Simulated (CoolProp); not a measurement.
The fluid at 293.15 K and 5.55 MPa (liquid) is heated at constant pressure to 384.8 K. The same conditions are run with several fluids, on thermodynamics alone (safety and materials aside).

Model: reference Helmholtz-energy equation of state of each fluid (chlorine: Thol 2021; n-dodecane: Lemmon 2004; C3F8 (R218): Lemmon 2006; sulfur hexafluoride: Guder 2009; R407C: Lemmon 2003), in CoolProp. Blends and air are pseudo-pure fits.

```
fluid                heat (kJ/kg)    final phase  final density (kg/m³)
-------------------  ------------  -------------  ---------------------
chlorine                     99.6         liquid                   1060
n-dodecane                    216         liquid                    688
C3F8 (R218)                   118  supercritical                    719
sulfur hexafluoride           130  supercritical                    353
R407C                         220  supercritical                    272
```
